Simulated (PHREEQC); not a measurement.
Consider water at 20 °C with 0.19 mol/kgw HF, 0.0045 mol/kgw Na2CO3, 0.0048 mol/kgw NaCl and 0.041 mol/kgw CsI. Closed to the air; pH follows from the charge balance.

The numbers come from PHREEQC with the ion-association model, wateq4f.dat.

This is a speciation only: nothing precipitates in the calculation.

Estimate the pH.

pH 2.13.

In which forms is F present?

HF 54 %, H2F2 35 %, F- 6.7 %, HF2- 5.1 % of the F.

Complexes and solids missing from the database can't appear. wateq4f.dat counts part of the HF as a dimer, H2F2, which phreeqc.dat doesn't know; its constant is uncertain.
